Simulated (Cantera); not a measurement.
A Cantera script and what it prints.

```python
import numpy as np
import cantera as ct

gas_names = """
    O2 CL2
""".split()
cond_names = """
    Mg(L) MgCL2(L) MgO(s)
""".split()


def load(file, names, dense=False):
    # The tables refer to 1 bar. Condensed volumes are neglected.
    table = {s.name: s for s in ct.Species.list_from_file(file)}
    out = []
    for n in names:
        d = dict(table[n].input_data)
        d["thermo"] = dict(d["thermo"], **{"reference-pressure": 1e5})
        if dense:
            d["equation-of-state"] = {"model": "constant-volume", "density": "1e6 g/cm^3"}
        out.append(ct.Species.from_dict(d))
    return out


species = {s.name: s for s in load("nasa_gas.yaml", gas_names) + load("nasa_condensed.yaml", cond_names)}
T = 1275
g = {n: (s.thermo.h(T) - T * s.thermo.s(T)) / (ct.gas_constant * T * np.log(10)) for n, s in species.items()}
valid = cond_names  # the entries whose range holds T


def stable(la, lb):
    # potentials (over RT ln 10) of the two non-metals from log10 p(O2) and log10 p(CL2) in bar
    mu = {}
    mu["O"] = (g["O2"] + la) / 2
    mu["Cl"] = (g["CL2"] + lb) / 2
    cost = {}
    for n in valid:
        c = species[n].composition
        cost[n] = (g[n] - sum(c.get(e, 0) * m for e, m in mu.items())) / c["Mg"]
    return min(cost, key=cost.get)


results = []
for lb in [0, -2.7, -5.4, -8.1, -10.8, -13.5, -16.2, -18.9, -21.6, -24.3, -27]:
    row = [stable(la, lb) for la in [-10, -9.4, -8.9, -8.4, -7.8, -7.2, -6.7, -6.1, -5.6, -5, -4.5, -3.9, -3.4, -2.8, -2.3, -1.8, -1.2, -0.6, -0.1, 0.5, 1]]
    results.append(row)
    print(f"{lb:6.1f}  " + " ".join(f"{valid.index(n):x}" for n in row))
print("key: " + ", ".join(f"{i:x} {n}" for i, n in enumerate(valid)))
```

Result:

```
   0.0  1 1 1 1 1 1 1 1 1 1 1 1 1 1 1 1 1 2 2 2 2
  -2.7  1 1 1 1 1 1 1 2 2 2 2 2 2 2 2 2 2 2 2 2 2
  -5.4  2 2 2 2 2 2 2 2 2 2 2 2 2 2 2 2 2 2 2 2 2
  -8.1  2 2 2 2 2 2 2 2 2 2 2 2 2 2 2 2 2 2 2 2 2
 -10.8  2 2 2 2 2 2 2 2 2 2 2 2 2 2 2 2 2 2 2 2 2
 -13.5  2 2 2 2 2 2 2 2 2 2 2 2 2 2 2 2 2 2 2 2 2
 -16.2  2 2 2 2 2 2 2 2 2 2 2 2 2 2 2 2 2 2 2 2 2
 -18.9  2 2 2 2 2 2 2 2 2 2 2 2 2 2 2 2 2 2 2 2 2
 -21.6  2 2 2 2 2 2 2 2 2 2 2 2 2 2 2 2 2 2 2 2 2
 -24.3  2 2 2 2 2 2 2 2 2 2 2 2 2 2 2 2 2 2 2 2 2
 -27.0  2 2 2 2 2 2 2 2 2 2 2 2 2 2 2 2 2 2 2 2 2
key: 0 Mg(L), 1 MgCL2(L), 2 MgO(s)
```

Standard-state values (1 bar) from the NASA 1993 polynomials, evaluated with Cantera. Not in the tables: oxide halides.
